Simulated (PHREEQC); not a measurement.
PHREEQC input (ion-association model, wateq4f.dat):

```
SOLUTION 1
  temp 25
  units mol/kgw
  pH 7 charge
  S(6) 0.3317
  Ca 0.0017
  Fe(3) 0.22
  F 0.0018
  Ag 0.0018
END
```

Output:

```
Initial solution 1.

-----------------------------Solution composition------------------------------

	Elements           Molality       Moles

	Ag                1.800e-03   1.800e-03
	Ca                1.700e-03   1.700e-03
	F                 1.800e-03   1.800e-03
	Fe(3)             2.200e-01   2.200e-01
	S(6)              3.317e-01   3.317e-01

----------------------------Description of solution----------------------------

                                       pH  =   2.453      Charge balance
                                       pe  =   4.000
                        Activity of water  =   0.995
                 Ionic strength (mol/kgw)  =   3.361e-01
                       Mass of water (kg)  =   1.000e+00
                 Total alkalinity (eq/kg)  =  -4.400e-01
                       Temperature (°C)  =  25.00
                  Electrical balance (eq)  =   6.041e-11
 Percent error, 100*(Cat-|An|)/(Cat+|An|)  =   0.00
                               Iterations  =  12
                                  Total H  = 1.110453e+02
                                  Total O  = 5.684943e+01

----------------------------Distribution of species----------------------------

                                               Log       Log       Log    mole V
   Species          Molality    Activity  Molality  Activity     Gamma  cm³/mol

   H+              4.530e-03   3.525e-03    -2.344    -2.453    -0.109      0.00
   OH-             4.251e-12   2.825e-12   -11.371   -11.549    -0.177     (0)
   H2O             5.551e+01   9.949e-01     1.744    -0.002     0.000     18.07
Ag            1.800e-03
   Ag+             1.347e-03   9.851e-04    -2.871    -3.007    -0.136     (0)
   AgSO4-          4.534e-04   3.317e-04    -3.344    -3.479    -0.136     (0)
   AgF             1.088e-09   1.175e-09    -8.964    -8.930     0.034     (0)
   AgOH            2.573e-13   2.780e-13   -12.589   -12.556     0.034     (0)
   Ag(OH)2-        1.073e-22   7.848e-23   -21.970   -22.105    -0.136     (0)
Ca            1.700e-03
   Ca+2            8.830e-04   2.486e-04    -3.054    -3.604    -0.550     (0)
   CaSO4           7.928e-04   8.566e-04    -3.101    -3.067     0.034     (0)
   CaHSO4+         2.418e-05   1.769e-05    -4.617    -4.752    -0.136     (0)
   CaF+            1.572e-09   1.128e-09    -8.803    -8.948    -0.144     (0)
   CaOH+           1.600e-14   1.165e-14   -13.796   -13.934    -0.138     (0)
F             1.800e-03
   FeF+2           1.771e-03   4.389e-04    -2.752    -3.358    -0.606     (0)
   FeF2+           1.289e-05   9.097e-06    -4.890    -5.041    -0.151     (0)
   HF              2.547e-06   2.752e-06    -5.594    -5.560     0.034     (0)
   F-              7.834e-07   5.207e-07    -6.106    -6.283    -0.177     (0)
   FeF3            6.948e-09   7.507e-09    -8.158    -8.125     0.034     (0)
   CaF+            1.572e-09   1.128e-09    -8.803    -8.948    -0.144     (0)
   AgF             1.088e-09   1.175e-09    -8.964    -8.930     0.034     (0)
   H2F2            1.827e-11   1.974e-11   -10.738   -10.705     0.034     (0)
   HF2-            8.274e-12   5.499e-12   -11.082   -11.260    -0.177     (0)
Fe(3)         2.200e-01
   FeSO4+          1.427e-01   1.007e-01    -0.846    -0.997    -0.151     (0)
   Fe(SO4)2-       5.200e-02   3.804e-02    -1.284    -1.420    -0.136     (0)
   Fe+3            5.085e-03   5.318e-04    -2.294    -3.274    -0.981     (0)
   FeOH+2          3.911e-03   9.692e-04    -2.408    -3.014    -0.606     (0)
   Fe2(OH)2+4      3.756e-03   2.528e-05    -2.425    -4.597    -2.172     (0)
   FeHSO4+2        3.318e-03   9.504e-04    -2.479    -3.022    -0.543     (0)
   FeF+2           1.771e-03   4.389e-04    -2.752    -3.358    -0.606     (0)
   Fe3(OH)4+5      1.184e-03   4.784e-07    -2.927    -6.320    -3.394     (0)
   Fe(OH)2+        1.267e-04   9.058e-05    -3.897    -4.043    -0.146     (0)
   FeF2+           1.289e-05   9.097e-06    -4.890    -5.041    -0.151     (0)
   FeF3            6.948e-09   7.507e-09    -8.158    -8.125     0.034     (0)
   Fe(OH)3         3.048e-09   3.293e-09    -8.516    -8.482     0.034     (0)
   Fe(OH)4-        1.186e-15   8.477e-16   -14.926   -15.072    -0.146     (0)
H(0)          1.628e-16
   H2              8.141e-17   8.796e-17   -16.089   -16.056     0.034     (0)
O(0)          0.000e+00
   O2              0.000e+00   0.000e+00   -60.307   -60.273     0.034     (0)
S(6)          3.317e-01
   FeSO4+          1.427e-01   1.007e-01    -0.846    -0.997    -0.151     (0)
   SO4-2           7.187e-02   1.727e-02    -1.143    -1.763    -0.619     (0)
   Fe(SO4)2-       5.200e-02   3.804e-02    -1.284    -1.420    -0.136     (0)
   HSO4-           8.538e-03   5.918e-03    -2.069    -2.228    -0.159     (0)
   FeHSO4+2        3.318e-03   9.504e-04    -2.479    -3.022    -0.543     (0)
   CaSO4           7.928e-04   8.566e-04    -3.101    -3.067     0.034     (0)
   AgSO4-          4.534e-04   3.317e-04    -3.344    -3.479    -0.136     (0)
   CaHSO4+         2.418e-05   1.769e-05    -4.617    -4.752    -0.136     (0)

------------------------------Saturation indices-------------------------------

  Phase               SI** log IAP   log K(298 K,   1 atm)

  Ag2O            -13.69     -1.11   12.58  Ag2O
  AgF:4H2O         -9.85     -9.30    0.55  AgF:4H2O
  AgMetal           6.50     -7.01  -13.51  Ag
  Fe(OH)3(a)       -0.81      4.08    4.89  Fe(OH)3
  Fluorite         -5.57    -16.17  -10.60  CaF2
  Goethite          5.08      4.08   -1.00  FeOOH
  Gypsum           -0.79     -5.37   -4.58  CaSO4:2H2O
  H2(g)           -12.91    -16.06   -3.15  H2
  H2O(g)           -1.51     -0.00    1.51  H2O
  Hematite         12.17      8.16   -4.01  Fe2O3
  JarositeH         4.29     -1.10   -5.39  (H3O)Fe3(SO4)2(OH)6
  Maghemite         1.78      8.16    6.39  Fe2O3
  O2(g)           -57.38    -60.27   -2.89  O2
  Portlandite     -21.50      1.30   22.80  Ca(OH)2

**For a gas, SI = log10(fugacity). Fugacity = pressure * phi / 1 atm.
  For ideal gases, phi = 1.
```

Precipitation was switched off in this run. Saturation is exceeded, for instance for Hematite (slow to form), Goethite (slow to form); the values hold only as long as no solid forms. Complexes and solids missing from the database can't appear. Fluoro complexes past AlF4- and FeF3 are missing from the database. Rows of some solids may be left out of the saturation table. The pe isn't typed and stays at its default of 4, so the indices of metals, sulfur and redox gases mean little.
